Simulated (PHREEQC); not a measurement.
Solution (25 °C): 0.066 mol HF, 0.00069 mol (CH3)4NF, 8.9e-07 mol H4SiO4 and 0.044 mol H3PO4 per kg of water. Closed to the air; pH follows from the charge balance.

Computed with PHREEQC (ion-association model, wateq4f.dat).

This is a speciation only: nothing precipitates in the calculation.

Question: What pH does the model give?

Answer: pH 1.82.

Question: In which forms is P present?

Answer: H3PO4 66 %, H2PO4- 34 % of the P.

(CH3)4N+ isn't in the database: it is added as a free cation with an ion size of 4 Å. wateq4f.dat counts part of the HF as a dimer, H2F2, which phreeqc.dat doesn't know; its constant is uncertain. H3PO4, which wateq4f.dat lacks, is added to it with the constant of phreeqc.dat. SiF6-2 is the database's only silicon fluoride.
